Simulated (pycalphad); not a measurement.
Computed with pycalphad from the COST 507 light-alloy database (1999), at 1 atm. No gas phase is included, though pure Mg would boil below 1650 K. The data set is of 1999 and partly superseded. The system is extrapolated from its subsystems; higher-order compounds may be missing. Diffusion is slow at the low end, where real alloys seldom reach equilibrium.

Molar enthalpy of Mg-0.9389Si-1.209Mn-1.144Al (wt.%) in equilibrium (SER reference):

```tsv
T (K)	H (kJ/mol)	phases
1650	51.05	liquid
1550	47.62	liquid
1450	44.19	liquid
1350	40.76	liquid
1250	37.33	liquid
1150	33.91	liquid
1050	30.48	liquid
1000	28.77	liquid
950	26.94	liquid + MN5SI3
850	14.79	hcp + MG2SI + β-Mn
800	13.21	hcp + MG2SI + β-Mn
750	11.63	hcp + MG2SI + AL8MN5_D810
650	8.66	hcp + MG2SI + AL8MN5_D810
550	5.81	hcp + MG2SI + AL8MN5_D810
450	3.02	hcp + MG2SI + AL8MN5_D810 + ALMNSI_BETA
350	0.39	hcp + MG2SI + AL8MN5_D810 + ALMNSI_BETA
```

Cooling from 1000 K to 850 K, across the freezing range, releases 14.0 kJ/mol, or 570 J/g. The slope is 34 J/(mol K) in the liquid and 32 J/(mol K) just below the solidus, where it includes any heat of precipitation. Liquidus 998 K, solidus 896 K. Changes were sought between steps of 50 K, so a narrower field can be missed.

Database names, with the compositions (at.%) that they take in these runs: MN5SI3: Mn 62 Si 38; MG2SI: Mg 67 Si 33; AL8MN5_D810: Al 50-58 Mn 42-50; ALMNSI_BETA: Al 73 Mn 23 Si 4.
